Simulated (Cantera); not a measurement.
Input: 1 mol Ti(NMe2)4, 0.16 mol C3H8, 36 mol N2, held at 1775 K and 100 Torr.

Cantera equilibrium calculation (NASA polynomials, part measured and part estimated; ideal gas, pure solids and liquids). Candidate condensed phases: C, C6H6, C7H8, C8H18, Ti, TiC, TiN; 93 gas species. The feed counts by its element totals alone. TiC: taken at fixed stoichiometry. Rates play no part.

Base state: N2 0.749, H2 0.248, HCN 0.00234, H 0.000395, HNC 8.38e-5, C2H2 (acetylene) 3.53e-5 (mole fractions); condensed: C(graphite) + TiC(s).

**Question.** What changes in the equilibrium state with this change: temperature from 1775 K to 1373.15 K?

**Answer.** 
```tsv
species	before	after
N2	0.749	0.748
H2	0.248	0.252
HCN	0.00234	0.000173
H	0.000395	4.59e-6
C2H2 (acetylene)	3.53e-5	4.36e-7
HNC	8.38e-5	1.86e-6
CH4	6.87e-6	4.26e-5
C(graphite), mol	7.35	8.47
TiC(s), mol	1.00	0
TiN(s), mol	0	1.00
```
TiN: taken at fixed stoichiometry.

**Question.** What changes in the equilibrium state with this change: temperature from 1775 K to 1723 K?

**Answer.** 
```csv
species,before,after
N2,0.749,0.749
H2,0.248,0.248
HCN,0.00234,0.00179
H,0.000395,0.000249
C2H2 (acetylene),3.53e-5,2.25e-5
HNC,8.38e-5,5.67e-5
"C(graphite), mol",7.35,7.38
"TiC(s), mol",1.00,1.00
```
